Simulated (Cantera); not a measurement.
Input (Python, Cantera) and output of one run.

```python
import numpy as np
import cantera as ct

gas_names = [...]  # 169 gases of nasa_gas.yaml made of C, H, N, O
cond_names = """
    C(gr) C6H6(L) C7H8(L) C8H18(L),n-octa H2O(s) H2O(L)
""".split()


# ... load() reads the species with a 1 bar reference pressure and builds the phases ...
atoms = {
    'C2H4': {'C': 2, 'H': 4},
    'O2': {'O': 2},
    'N2': {'N': 2},
}
top_T = {'C(gr)': 4500}  # K; cautious upper limits of use, not melting points


# ... equilibrate(T, P, feed) seeds the gas with the atoms and calls Mixture.equilibrate('TP', solver="vcs", rtol=1e-11, max_steps=5000) ...
results = []
feed = {'C2H4': 1, 'O2': 0.035, 'N2': 5.5}  # mol
P = 18  # Pa
for T in [2000, 2500, 3000, 3500, 4000, 4500, 5000]:
    mix = equilibrate(T, P, feed)
    results.append((T, P, feed, dict(zip(mix.species_names, mix.species_moles))))
    x = sorted(zip(gas.X, gas.species_names), reverse=True)
    print(f"T = {T:g} K  P = {P:g} Pa  gas = {mix.phase_moles(0):.4g} mol")
    print("   x: " + "  ".join(f"{s} {v:.3e}" for v, s in x if v > 1e-06))
    print("   condensed (mol): " + ("  ".join(f"{mix.phase(i).name} {mix.phase_moles(i):.4g}"
          for i in range(1, mix.n_phases) if mix.phase_moles(i) > 1e-12) or "none"))
```

Result:

```
T = 2000 K  P = 18 Pa  gas = 7.794 mol
   x: N2 7.026e-01  H2 2.246e-01  H 5.745e-02  CO 8.981e-03  HCN 5.858e-03  HNC 3.329e-04  C2H2,acetylene 1.726e-04  CN 3.528e-05  C2N2 1.279e-06
   condensed (mol): C(gr) 1.879
T = 2500 K  P = 18 Pa  gas = 9.255 mol
   x: N2 5.856e-01  H 3.501e-01  H2 3.490e-02  HCN 1.012e-02  CO 7.563e-03  CN 5.879e-03  C3 2.761e-03  HNC 1.185e-03  C 9.246e-04  C2H2,acetylene 3.775e-04  C2H 2.719e-04  C2 2.544e-04  C2N2 4.548e-05  N 1.667e-05  C5 8.219e-06  CH 2.804e-06  CNC 1.980e-06  C4 1.714e-06  C4H2 1.687e-06
   condensed (mol): C(gr) 1.668
T = 3000 K  P = 18 Pa  gas = 10.75 mol
   x: N2 4.917e-01  H 3.688e-01  C 6.316e-02  CN 3.820e-02  C3 1.956e-02  C2 8.859e-03  CO 6.513e-03  HCN 9.855e-04  H2 9.822e-04  N 7.278e-04  C2H 1.984e-04  HNC 1.860e-04  C2N2 2.333e-05  CNC 2.084e-05  C5 1.801e-05  C4 1.483e-05  CH 1.193e-05  C2H2,acetylene 3.074e-06
   condensed (mol): none
T = 3500 K  P = 18 Pa  gas = 11.44 mol
   x: N2 4.662e-01  H 3.494e-01  C 1.480e-01  CN 1.737e-02  N 1.128e-02  CO 6.116e-03  C2 1.462e-03  C3 1.170e-04  H2 6.300e-05  HCN 2.025e-05  HNC 5.353e-06  Electron 3.990e-06  C+ 3.986e-06  CH 3.499e-06  C2H 1.898e-06  CNC 1.526e-06
   condensed (mol): none
T = 4000 K  P = 18 Pa  gas = 11.98 mol
   x: N2 4.140e-01  H 3.339e-01  C 1.557e-01  N 8.512e-02  CO 5.815e-03  CN 5.172e-03  C2 1.166e-04  Electron 4.978e-05  C+ 4.967e-05  O 2.840e-05  H2 7.899e-06
   condensed (mol): none
T = 4500 K  P = 18 Pa  gas = 13.75 mol
   x: N 3.261e-01  H 2.909e-01  N2 2.363e-01  C 1.395e-01  CO 4.182e-03  CN 1.383e-03  O 9.087e-04  Electron 3.348e-04  C+ 3.328e-04  C2 1.206e-05  H+ 1.283e-06  H2 1.274e-06
   condensed (mol): none
T = 5000 K  P = 18 Pa  gas = 16.21 mol
   x: N 5.713e-01  H 2.467e-01  C 1.209e-01  N2 5.345e-02  O 3.576e-03  Electron 1.519e-03  C+ 1.496e-03  CO 7.407e-04  CN 2.724e-04  N+ 1.201e-05  H+ 1.040e-05  C2 1.753e-06
   condensed (mol): none
```

These are equilibrium values from Cantera (NASA tables, ideal gas, pure condensed phases), not measurements of a reactor.
